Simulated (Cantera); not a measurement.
Cantera with NASA thermochemical tables; ideal gases at 1 bar, condensed phases pure. Values are per mole of reaction as written; species without (g) are pure solids or liquids, kept so even where they would boil at 1 bar.

N2(g) + Cr2O3 → 2 CrN + 3 O(g), with ΔH° = 1648.1 kJ and ΔS° = 286.3 J/K at 300 K.

Problem. How far is the shortcut ΔG° ≈ ΔH°(300 K) − T·ΔS°(300 K) from the full temperature-dependent value at 1298, 1398, 1498, 1598, 1698, 1798, 1898 K?

Solution. 
```tsv
T (K)	shortcut (kJ)	full (kJ)	difference (kJ)	difference in log10 K
1298	1276.4	1262.3	14.1	-0.57
1398	1247.8	1231.7	16.2	-0.60
1498	1219.2	1200.9	18.3	-0.64
1598	1190.6	1170.1	20.4	-0.67
1698	1161.9	1139.3	22.7	-0.70
1798	1133.3	1108.4	24.9	-0.72
1898	1104.7	1077.4	27.2	-0.75
```
The shortcut ignores the heat-capacity change of the reaction.
